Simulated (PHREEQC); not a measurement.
PHREEQC input (ion-association model, wateq4f.dat):

```
SOLUTION 1
  temp 25
  units mol/kgw
  pH 7 charge
  F 0.019
  Na 0.7
  Cl 0.021
  K 0.021
END
```

Output (species under 1e-12 mol/kgw left out):

```
Initial solution 1.

-----------------------------Solution composition------------------------------

	Elements           Molality       Moles

	Cl                2.100e-02   2.100e-02
	F                 1.900e-02   1.900e-02
	K                 2.100e-02   2.100e-02
	Na                7.000e-01   7.000e-01

----------------------------Description of solution----------------------------

                                       pH  =  13.624      Charge balance
                                       pe  =   4.000
                        Activity of water  =   0.976
                 Ionic strength (mol/kgw)  =   7.186e-01
                       Mass of water (kg)  =   1.000e+00
                 Total alkalinity (eq/kg)  =   6.810e-01
                       Temperature (°C)  =  25.00
                  Electrical balance (eq)  =  -1.862e-13
 Percent error, 100*(Cat-|An|)/(Cat+|An|)  =  -0.00
                               Iterations  =  10
                                  Total H  = 1.116934e+02
                                  Total O  = 5.618722e+01

----------------------------Distribution of species----------------------------

                                               Log       Log       Log    mole V
   Species          Molality    Activity  Molality  Activity     Gamma  cm³/mol

   OH-             6.810e-01   4.113e-01    -0.167    -0.386    -0.219     (0)
   H2O             5.551e+01   9.755e-01     1.744    -0.011     0.000     18.07
Cl            2.100e-02
   Cl-             2.100e-02   1.300e-02    -1.678    -1.886    -0.208     (0)
F             1.900e-02
   F-              1.659e-02   1.002e-02    -1.780    -1.999    -0.219     (0)
   NaF             2.410e-03   2.844e-03    -2.618    -2.546     0.072     (0)
K             2.100e-02
   K+              2.100e-02   1.300e-02    -1.678    -1.886    -0.208     (0)
Na            7.000e-01
   Na+             6.976e-01   4.931e-01    -0.156    -0.307    -0.151     (0)
   NaF             2.410e-03   2.844e-03    -2.618    -2.546     0.072     (0)

------------------------------Saturation indices-------------------------------

  Phase               SI** log IAP   log K(298 K,   1 atm)

  H2(g)           -35.25    -38.40   -3.15  H2
  H2O(g)           -1.52     -0.01    1.51  H2O
  Halite           -3.77     -2.19    1.58  NaCl
  O2(g)           -12.71    -15.60   -2.89  O2

**For a gas, SI = log10(fugacity). Fugacity = pressure * phi / 1 atm.
  For ideal gases, phi = 1.
```

No solid was allowed to form. Ionic strength above about 0.7 mol/kgw puts this run outside the model's range. Complexes and solids missing from the database can't appear. Rows of some solids may be left out of the saturation table. The pe isn't typed and stays at its default of 4, so the indices of metals, sulfur and redox gases mean little.
